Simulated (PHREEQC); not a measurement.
Part of a PHREEQC output (ion-association model, phreeqc.dat) (species under 1e-09 mol/kgw left out):

```
Initial solution 1.

-----------------------------Solution composition------------------------------

	Elements           Molality       Moles

	F                 9.753e-02   9.753e-02
	Na                3.200e-05   3.200e-05
	S(6)              1.200e-01   1.200e-01
	Si                1.600e-02   1.600e-02

----------------------------Description of solution----------------------------

                                       pH  =   0.870      Charge balance
                                       pe  =   4.000
    Specific Conductance (µS/cm,  25°C)  = 52508
                        Density (g/cm³)  =   1.00596
                               Volume (L)  =   1.00818
                        Activity of water  =   0.995
                 Ionic strength (mol/kgw)  =   2.039e-01
                       Mass of water (kg)  =   1.000e+00
                 Total alkalinity (eq/kg)  =  -3.375e-01
                       Temperature (°C)  =  25.00
                  Electrical balance (eq)  =   7.136e-13
 Percent error, 100*(Cat-|An|)/(Cat+|An|)  =   0.00
                               Iterations  =  13
                                  Total H  = 1.112952e+02
                                  Total O  = 5.599087e+01

----------------------------Distribution of species----------------------------

                                               Log       Log       Log    mole V
   Species          Molality    Activity  Molality  Activity     Gamma  cm³/mol

   H+              1.693e-01   1.349e-01    -0.771    -0.870    -0.099      0.00
   H2O             5.551e+01   9.947e-01     1.744    -0.002     0.000     18.07
F             9.753e-02
   SiF6-2          1.484e-02   4.390e-03    -1.829    -2.358    -0.529     44.16
   HF              8.449e-03   8.855e-03    -2.073    -2.053     0.020     12.50
   F-              6.203e-05   4.376e-05    -4.207    -4.359    -0.152     -0.92
   HF2-            1.994e-06   1.487e-06    -5.700    -5.828    -0.127     22.46
Na            3.200e-05
   Na+             3.111e-05   2.323e-05    -4.507    -4.634    -0.127     -0.93
   NaSO4-          8.916e-07   6.642e-07    -6.050    -6.178    -0.128     17.59
S(6)          1.200e-01
   HSO4-           1.004e-01   7.483e-02    -0.998    -1.126    -0.127     40.66
   SO4-2           1.964e-02   5.704e-03    -1.707    -2.244    -0.537     16.10
   NaSO4-          8.916e-07   6.642e-07    -6.050    -6.178    -0.128     17.59
Si            1.600e-02
   SiF6-2          1.484e-02   4.390e-03    -1.829    -2.358    -0.529     44.16
   H4SiO4          1.164e-03   1.220e-03    -2.934    -2.914     0.020     52.08

------------------------------Saturation indices-------------------------------

  Phase               SI** log IAP   log K(298 K,   1 atm)

  Chalcedony        0.64     -2.91   -3.55  SiO2
  H2(g)            -9.79    -12.89   -3.10  H2
  H2O(g)           -1.51     -0.00    1.50  H2O
  O2(g)           -63.71    -66.61   -2.89  O2
  Quartz            1.07     -2.91   -3.98  SiO2
  SiO2(a)          -0.20     -2.91   -2.71  SiO2

**For a gas, SI = log10(fugacity). Fugacity = pressure * phi / 1 atm.
  For ideal gases, phi = 1.
```

What share of the F does its main species hold, and what mean charge does dissolved F carry?

SiF6-2 holds 91 % of the F; over all its species the charge per F is -0.30.

Precipitation was switched off in this run. Examples of supersaturated solids here: Quartz (slow to form), Chalcedony (slow to form). Others may be too. Species that the database lacks are ignored. SiF6-2 is the database's only silicon fluoride. Rows of some solids may be left out of the saturation table. The pe isn't typed and stays at its default of 4, so the indices of metals, sulfur and redox gases mean little. The printed conductance leaves out ions that have no diffusion coefficient in the database.
